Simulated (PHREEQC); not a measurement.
Solution A (22 mmol/kgw Cu(BF4)2, 1.2 mmol/kgw H2SO4 and 0.041 mmol/kgw KCl) is mixed with solution B (0.17 mol HNO3, 6.6e-05 mol H4SiO4 and 0.019 mol CuSO4 per kg of water) at 25 °C; shares are by mass of water, 1 kg in all. Oxygen is held at 0.21 atm. CO2 from the air is kept out. Nothing may precipitate in this run.

All values are PHREEQC results (ion-association model, wateq4f.dat), not measurements.

### Question
Predict pH at share of solution B = 0.3, 0.7, 0.75.

### Answer
```json
[
 {"share of solution B": "0.3", "pH": "1.41"},
 {"share of solution B": "0.7", "pH": "1.06"},
 {"share of solution B": "0.75", "pH": "1.03"}
]
```

SiF6-2 is the database's only silicon fluoride. Real BF4- forms and hydrolyses slowly; the run takes it at equilibrium.
